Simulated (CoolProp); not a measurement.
A single-stage vapour-compression cycle with the fluid: evaporating at 274.15 K (dew point), condensing at 300.15 K (bubble point), superheat 2 K, subcooling 0 K, compressor efficiency 0.65, no pressure losses. The same conditions are run with several fluids, on thermodynamics alone (safety and materials aside).

The numbers come from the reference Helmholtz-energy equation of state of each fluid (R407C: Lemmon 2003; R22: Kamei 1995; R507A: Lemmon 2003; R1123: Akasaka 2020; R134a: Tillner-Roth 1994; R21: Platzer 1990) in CoolProp. The equations of Platzer and Polt are older, rougher fits. Blends and air are pseudo-pure fits.

| fluid | cooling COP | pressure ratio | discharge temperature (K) | refrigerating effect (kJ/kg) | volumetric capacity (kJ/m³) |
|---|---|---|---|---|---|
| R407C | 4.73 | 2.63 | 328.4 | 172 | 3460 |
| R22 | 6.00 | 2.14 | 326.7 | 174 | 3770 |
| R507A | 5.62 | 2.10 | 311.6 | 125 | 4120 |
| R1123 | 5.41 | 2.00 | 316.3 | 131 | 6460 |
| R134a | 6.02 | 2.33 | 314.7 | 164 | 2420 |
| R21 | 6.33 | 2.64 | 335.5 | 218 | 743 |
